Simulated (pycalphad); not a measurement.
## Effect of Si content in Mn-Si

Source of the numbers: pycalphad with the COST 507 light-alloy database (1999); pressure 1 atm. The data set is of 1999 and partly superseded. Phase fractions are per mole of atoms.

```json
[
 {"alloy": "Mn-5.38Si (at.%)", "liquidus (K)": "1479", "first solid": "BCC_A2", "solidus (K)": "1436", "phases at 1050 K": "CUB_A13 1.00"},
 {"alloy": "Mn-10.76Si (at.%)", "liquidus (K)": "1421", "first solid": "CUB_A13", "solidus (K)": "1359", "phases at 1050 K": "CUB_A13 1.00"},
 {"alloy": "Mn-16.14Si (at.%)", "liquidus (K)": "1356", "first solid": "CUB_A13", "solidus (K)": "1313", "phases at 1050 K": "MN9SI2 0.78, CUB_A13 0.22"},
 {"alloy": "Mn-21.52Si (at.%)", "liquidus (K)": "1332", "first solid": "MN3SI", "solidus (K)": "1309", "phases at 1050 K": "MN3SI 0.54, MN9SI2 0.46"},
 {"alloy": "Mn-32.28Si (at.%)", "liquidus (K)": "1526", "first solid": "MN5SI3", "solidus (K)": "1348", "phases at 1050 K": "MN5SI3 0.58, MN3SI 0.42"},
 {"alloy": "Mn-43.04Si (at.%)", "liquidus (K)": "1524", "first solid": "MN5SI3", "solidus (K)": "1513", "phases at 1050 K": "MN5SI3 0.56, MNSI 0.44"}
]
```

Database names, with the compositions (at.%) that they take in these runs: MN9SI2: Mn 82 Si 18; MN3SI: Mn 75 Si 25; MN5SI3: Mn 62 Si 38; MNSI: Mn 50 Si 50. BCC_A2 is bcc; CUB_A13 is β-Mn.
